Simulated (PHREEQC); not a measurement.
Predominance of As at 25 °C: total As 4e-05 mol/kgw, in an inert sodium salt; pH is set by adding NaOH or an inert acid, and the ionic strength runs from 0.0011 to 0.14 mol/kgw over the map. No CO2 enters from the air. The second axis is pe, inside the stability field of water, with full redox equilibrium. Solids allowed: Arsenolite, As_native. Others were left out.  Each point names the form that holds most of the As.

The numbers come from PHREEQC with the ion-association model, wateq4f.dat.

### Question
At pe = 10, how does the predominant form change with pH (grid from 1 to 10, step 1)?

### Answer
H3AsO4 (aq) at pH 1 to 2; H2AsO4- at pH 3 to 7; HAsO4-2 at pH 8 to 10.

### Question
At pe = 7, how does the predominant form change with pH (grid from 1 to 13, step 1)?

### Answer
H3AsO3 (aq) at pH 1 to 2; H2AsO4- at pH 3 to 7; HAsO4-2 at pH 8 to 11; AsO4-3 at pH 12 to 13.

Phases and species missing from the database can't appear, and slow reactions may keep a real system off this map.
